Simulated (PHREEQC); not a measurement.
PHREEQC input (ion-association model, wateq4f.dat):

```
SOLUTION 1
  temp 30
  units mol/kgw
  pH 7 charge
  Br 0.18
  N(-3) 0.18
END
```

Output (species under 1e-12 mol/kgw left out):

```
Initial solution 1.

-----------------------------Solution composition------------------------------

	Elements           Molality       Moles

	Br                1.800e-01   1.800e-01
	N(-3)             1.800e-01   1.800e-01

----------------------------Description of solution----------------------------

                                       pH  =   5.030      Charge balance
                                       pe  =   4.000
                        Activity of water  =   0.994
                 Ionic strength (mol/kgw)  =   1.800e-01
                       Mass of water (kg)  =   1.000e+00
                 Total alkalinity (eq/kg)  =   6.276e-14
                       Temperature (°C)  =  30.00
                  Electrical balance (eq)  =   1.819e-11
 Percent error, 100*(Cat-|An|)/(Cat+|An|)  =   0.00
                               Iterations  =   7
                                  Total H  = 1.117324e+02
                                  Total O  = 5.550622e+01

----------------------------Distribution of species----------------------------

                                               Log       Log       Log    mole V
   Species          Molality    Activity  Molality  Activity     Gamma  cm³/mol

   H+              1.166e-05   9.329e-06    -4.933    -5.030    -0.097      0.00
   OH-             2.161e-09   1.542e-09    -8.665    -8.812    -0.147     (0)
   H2O             5.551e+01   9.939e-01     1.744    -0.003     0.000     18.09
Br            1.800e-01
   Br-             1.800e-01   1.348e-01    -0.745    -0.870    -0.125     (0)
N(-3)         1.800e-01
   NH4+            1.800e-01   1.348e-01    -0.745    -0.870    -0.125     (0)
   NH3             1.165e-05   1.165e-05    -4.934    -4.934     0.000     (0)

------------------------------Saturation indices-------------------------------

  Phase               SI** log IAP   log K(303 K,   1 atm)

  H2(g)           -18.06    -21.23   -3.17  H2
  H2O(g)           -1.39     -0.00    1.38  H2O
  NH3(g)           -6.60     -4.93    1.67  NH3
  O2(g)           -45.41    -48.34   -2.93  O2

**For a gas, SI = log10(fugacity). Fugacity = pressure * phi / 1 atm.
  For ideal gases, phi = 1.
```

No solid was allowed to form. Species that the database lacks are ignored. Rows of some solids may be left out of the saturation table. The pe isn't typed and stays at its default of 4, so the indices of metals, sulfur and redox gases mean little.
